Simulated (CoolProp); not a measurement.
A single-stage vapour-compression cycle with the fluid: evaporating at 327.15 K (dew point), condensing at 394.15 K (bubble point), superheat 5 K, subcooling 8 K, compressor efficiency 0.9, no pressure losses. The same conditions are run with several fluids, on thermodynamics alone (safety and materials aside).

Model: reference Helmholtz-energy equation of state of each fluid (n-heptane: Span 2003; n-perfluoropentane: Gao 2022; diethyl ether: Thol 2014; isopentane: Lemmon 2006; cis-2-butene: Lemmon 2005; R236EA: Rui 2013), in CoolProp.

| fluid | cooling COP | pressure ratio | discharge temperature (K) | refrigerating effect (kJ/kg) | volumetric capacity (kJ/m³) |
|---|---|---|---|---|---|
| n-heptane | 3.28 | 8.49 | 394.1 | 209 | … |
| n-perfluoropentane | 1.42 | 5.25 | 394.1 | 17.5 | … |
| diethyl ether | … | 5.32 | 394.2 | … | 1100 |
| isopentane | 2.99 | 4.80 | 394.1 | 176 | … |
| cis-2-butene | 3.09 | … | … | 214 | 2430 |
| R236EA | … | 4.73 | 394.2 | 59.7 | 1920 |

Question: Some entries are withheld; supply them.

Answer: 
- n-heptane, volumetric capacity (kJ/m³): 171
- n-perfluoropentane, volumetric capacity (kJ/m³): 468
- diethyl ether, cooling COP: 3.14
- diethyl ether, refrigerating effect (kJ/kg): 197
- isopentane, volumetric capacity (kJ/m³): 1150
- cis-2-butene, pressure ratio: 4.25
- cis-2-butene, discharge temperature (K): 398.5
- R236EA, cooling COP: 2.42

The compression ends wet for: n-heptane; n-perfluoropentane; diethyl ether; isopentane; R236EA.
